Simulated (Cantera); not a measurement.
What does this Cantera script print?

```python
import numpy as np
import cantera as ct

gas_names = """
    NO2 NbO2 N2
""".split()
cond_names = """
    NbO(s) NbO(L)
""".split()


def load(file, names, dense=False):
    # The tables refer to 1 bar. Condensed volumes are neglected.
    table = {s.name: s for s in ct.Species.list_from_file(file)}
    out = []
    for n in names:
        d = dict(table[n].input_data)
        d["thermo"] = dict(d["thermo"], **{"reference-pressure": 1e5})
        if dense:
            d["equation-of-state"] = {"model": "constant-volume", "density": "1e6 g/cm^3"}
        out.append(ct.Species.from_dict(d))
    return out


species = {s.name: s for s in load("nasa_gas.yaml", gas_names) + load("nasa_condensed.yaml", cond_names)}
# Each term lists the table entries of one substance; the one whose range holds T is used.
reactions = {
    '4 NbO + 2 NO2(g) = 4 NbO2(g) + N2(g)':
        [(-4, ['NbO(s)', 'NbO(L)']), (-2, ['NO2']), (4, ['NbO2']), (1, ['N2'])],
}


def pick(names, T):
    return next(species[n] for n in names if species[n].thermo.min_temp <= T <= species[n].thermo.max_temp)


results = []
for label, terms in reactions.items():
    print(label)
    print("     T/K   dH/kJ  dS/(J/K)   dG/kJ   log10 K")
    for T in [300, 1148, 1348, 1548, 1748, 1948, 2148, 2348, 2548, 2748]:
        used = [(nu, pick(names, T)) for nu, names in terms]
        dH = sum(nu * s.thermo.h(T) for nu, s in used) / 1e6
        dS = sum(nu * s.thermo.s(T) for nu, s in used) / 1e3
        dG = dH - T * dS / 1e3
        logK = -dG * 1e6 / (ct.gas_constant * T * np.log(10))
        results.append((label, T, dH, dS, dG, logK, [s.name for _, s in used]))
        print(f"{T:8g} {dH:8.1f} {dS:8.1f} {dG:8.1f} {logK:8.2f}")
```

Result:

```
4 NbO + 2 NO2(g) = 4 NbO2(g) + N2(g)
     T/K   dH/kJ  dS/(J/K)   dG/kJ   log10 K
     300    810.2    618.6    624.6  -108.75
    1148    770.2    559.1    128.3    -5.84
    1348    757.2    548.7     17.5    -0.68
    1548    742.7    538.7    -91.2     3.08
    1748    726.8    529.1   -198.0     5.92
    1948    709.4    519.6   -302.9     8.12
    2148    690.5    510.4   -405.9     9.87
    2348    328.9    346.9   -485.7    10.81
    2548    308.5    338.6   -554.3    11.36
    2748    287.9    330.8   -621.2    11.81
```

Source: NASA polynomial tables (part measured, part estimated), evaluated in Cantera. NbO: taken at fixed stoichiometry. Condensed species are held in their standard states even where they would react or evaporate.
